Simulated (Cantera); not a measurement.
Cantera with NASA thermochemical tables; ideal gases at 1 bar, condensed phases pure. Values are per mole of reaction as written; species without (g) are pure solids or liquids, kept so even where they would boil at 1 bar.

3 BaO + 3 H2O2(g) ⇌ O3(g) + 3 Ba(OH)2, with ΔH° = -643.7 kJ and ΔS° = -359.0 J/K at 300 K.

Question: How far is the shortcut ΔG° ≈ ΔH°(300 K) − T·ΔS°(300 K) from the full temperature-dependent value at 1075, 1175, 1275, 1375, 1475, 1575, 1675, 1775, 1875, 1975 K?

Answer: 
| T (K) | shortcut (kJ) | full (kJ) | difference (kJ) | difference in log10 K | condensed phases |
|---|---|---|---|---|---|
| 1075 | -257.8 | -346.0 | 88.2 | -4.29 | BaO(s), Ba(OH)2(l) |
| 1175 | -221.9 | -331.6 | 109.7 | -4.88 | BaO(s), Ba(OH)2(l) |
| 1275 | -186.0 | -318.1 | 132.1 | -5.41 | BaO(s), Ba(OH)2(l) |
| 1375 | -150.1 | -305.4 | 155.3 | -5.90 | BaO(s), Ba(OH)2(l) |
| 1475 | -114.2 | -293.4 | 179.2 | -6.34 | BaO(s), Ba(OH)2(l) |
| 1575 | -78.3 | -282.0 | 203.7 | -6.76 | BaO(s), Ba(OH)2(l) |
| 1675 | -42.4 | -271.2 | 228.8 | -7.13 | BaO(s), Ba(OH)2(l) |
| 1775 | -6.5 | -260.9 | 254.4 | -7.49 | BaO(s), Ba(OH)2(l) |
| 1875 | 29.4 | -251.0 | 280.4 | -7.81 | BaO(s), Ba(OH)2(l) |
| 1975 | 65.3 | -241.6 | 306.9 | -8.12 | BaO(s), Ba(OH)2(l) |
The shortcut ignores heat capacities and the phase changes listed.
